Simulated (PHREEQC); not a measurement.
PHREEQC input (ion-association model, phreeqc.dat):

```
SOLUTION 1
  temp 20
  units mmol/kgw
  pH 7 charge
  Cl 46.91
  Mg 22
  Al 0.97
  S(6) 0.28
  Mn(2) 0.28
END
```

Output (species under 1e-12 mol/kgw left out):

```
Initial solution 1.

-----------------------------Solution composition------------------------------

	Elements           Molality       Moles

	Al                9.700e-04   9.700e-04
	Cl                4.691e-02   4.691e-02
	Mg                2.200e-02   2.200e-02
	Mn(2)             2.800e-04   2.800e-04
	S(6)              2.800e-04   2.800e-04

----------------------------Description of solution----------------------------

                                       pH  =   4.278      Charge balance
                                       pe  =   4.000
    Specific Conductance (µS/cm,  20°C)  = 4346
                        Density (g/cm³)  =   1.00012
                               Volume (L)  =   1.00215
                        Activity of water  =   0.999
                 Ionic strength (mol/kgw)  =   7.211e-02
                       Mass of water (kg)  =   1.000e+00
                 Total alkalinity (eq/kg)  =   1.548e-14
                       Temperature (°C)  =  20.00
                  Electrical balance (eq)  =   1.903e-13
 Percent error, 100*(Cat-|An|)/(Cat+|An|)  =   0.00
                               Iterations  =  10
                                  Total H  = 1.110126e+02
                                  Total O  = 5.550740e+01

----------------------------Distribution of species----------------------------

                                               Log       Log       Log    mole V
   Species          Molality    Activity  Molality  Activity     Gamma  cm³/mol

   H+              6.280e-05   5.274e-05    -4.202    -4.278    -0.076      0.00
   OH-             1.646e-10   1.296e-10    -9.783    -9.887    -0.104     -4.04
   H2O             5.551e+01   9.988e-01     1.744    -0.001     0.000     18.05
Al            9.700e-04
   Al+3            8.726e-04   1.814e-04    -3.059    -3.741    -0.682    -40.93
   AlOH+2          5.736e-05   2.457e-05    -4.241    -4.610    -0.368    -27.03
   AlSO4+          3.713e-05   2.968e-05    -4.430    -4.528    -0.097     (0)
   Al(OH)2+        2.875e-06   2.326e-06    -5.541    -5.633    -0.092     (0)
   Al(SO4)2-       6.335e-08   5.064e-08    -7.198    -7.296    -0.097     (0)
   Al(OH)3         4.362e-09   4.435e-09    -8.360    -8.353     0.007     (0)
   AlHSO4+2        3.229e-10   1.332e-10    -9.491    -9.875    -0.384     (0)
   Al(OH)4-        1.863e-10   1.489e-10    -9.730    -9.827    -0.097     (0)
Cl            4.691e-02
   Cl-             4.689e-02   3.710e-02    -1.329    -1.431    -0.102     18.12
   MnCl+           2.132e-05   1.716e-05    -4.671    -4.766    -0.094     -4.30
   MnCl2           2.733e-07   2.778e-07    -6.563    -6.556     0.007     92.48
   MnCl3-          3.528e-09   2.839e-09    -8.453    -8.547    -0.094     43.91
Mg            2.200e-02
   Mg+2            2.189e-02   9.741e-03    -1.660    -2.011    -0.352    -21.06
   MgSO4           1.089e-04   1.107e-04    -3.963    -3.956     0.007      5.63
   MgOH+           5.163e-10   4.231e-10    -9.287    -9.374    -0.086     (0)
Mn(2)         2.800e-04
   Mn+2            2.574e-04   1.135e-04    -3.589    -3.945    -0.356    -18.54
   MnCl+           2.132e-05   1.716e-05    -4.671    -4.766    -0.094     -4.30
   MnSO4           9.956e-07   1.012e-06    -6.002    -5.995     0.007     24.92
   MnCl2           2.733e-07   2.778e-07    -6.563    -6.556     0.007     92.48
   MnCl3-          3.528e-09   2.839e-09    -8.453    -8.547    -0.094     43.91
   MnOH+           4.536e-11   3.651e-11   -10.343   -10.438    -0.094     (0)
S(6)          2.800e-04
   SO4-2           1.326e-04   5.525e-05    -3.878    -4.258    -0.380     14.65
   MgSO4           1.089e-04   1.107e-04    -3.963    -3.956     0.007      5.63
   AlSO4+          3.713e-05   2.968e-05    -4.430    -4.528    -0.097     (0)
   MnSO4           9.956e-07   1.012e-06    -6.002    -5.995     0.007     24.92
   HSO4-           3.177e-07   2.546e-07    -6.498    -6.594    -0.096     40.12
   Al(SO4)2-       6.335e-08   5.064e-08    -7.198    -7.296    -0.097     (0)
   AlHSO4+2        3.229e-10   1.332e-10    -9.491    -9.875    -0.384     (0)

------------------------------Saturation indices-------------------------------

  Phase               SI** log IAP   log K(293 K,   1 atm)

  Al(OH)3(a)       -2.04      9.09   11.13  Al(OH)3
  Gibbsite          0.70      9.09    8.40  Al(OH)3
  H2(g)           -16.60    -19.68   -3.09  H2
  H2O(g)           -1.63     -0.00    1.63  H2O
  Hausmannite     -31.90     30.39   62.29  Mn3O4
  Manganite       -12.45     12.89   25.34  MnOOH
  O2(g)           -51.80    -54.65   -2.85  O2
  Pyrochroite     -10.59      4.61   15.20  Mn(OH)2
  Pyrolusite      -21.03     21.16   42.19  MnO2:H2O

**For a gas, SI = log10(fugacity). Fugacity = pressure * phi / 1 atm.
  For ideal gases, phi = 1.
```

This is a speciation only: nothing precipitates in the calculation. Saturation is exceeded, for instance for Gibbsite (slow to form); the values hold only as long as no solid forms. Rows of some solids may be left out of the saturation table. The pe isn't typed and stays at its default of 4, so the indices of metals, sulfur and redox gases mean little.
